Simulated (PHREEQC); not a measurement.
## Brine

A solution holds 1.45 mol KOH and 0.0115 mol Na2B4O7 per kg of water, at 25 °C. It is in equilibrium with CO2 at log p = -3.4 (atm). Otherwise closed; pH follows from the charge balance.

The numbers come from PHREEQC with the Pitzer model, pitzer.dat.

Problem. Give the saturation index SI = log(IAP/K) of Boric_acid,s (B(OH)3), K2B4O7:4H2O (K2B4O7:4H2O), Natron (Na2CO3:10H2O), before anything precipitates. Which could form?

Solution. Boric_acid,s -2.59; K2B4O7:4H2O -4.17; Natron -4.47. All of them are undersaturated. (pH 10.22.)

In brines, pH and single-ion activities rest on the MacInnes convention.
